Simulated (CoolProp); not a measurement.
The fluid at 293.15 K and 0.721 MPa is throttled through a valve to 0.466 MPa with no heat exchange. The same conditions are run with several fluids, on thermodynamics alone (safety and materials aside).

Model: reference Helmholtz-energy equation of state of each fluid (n-decane: Lemmon 2006; isobutane: Bücker 2006; R1234ze(Z): Akasaka 2019; n-butane: Bücker 2006; toluene: Lemmon 2006), in CoolProp.

| fluid | final density (kg/m³) |
|---|---|
| n-decane | 731 |
| isobutane | ? |
| R1234ze(Z) | ? |
| n-butane | ? |
| toluene | 867 |

### Question
Complete the blanks.

### Answer

- isobutane, final density (kg/m³): 557
- R1234ze(Z), final density (kg/m³): 1240
- n-butane, final density (kg/m³): 579
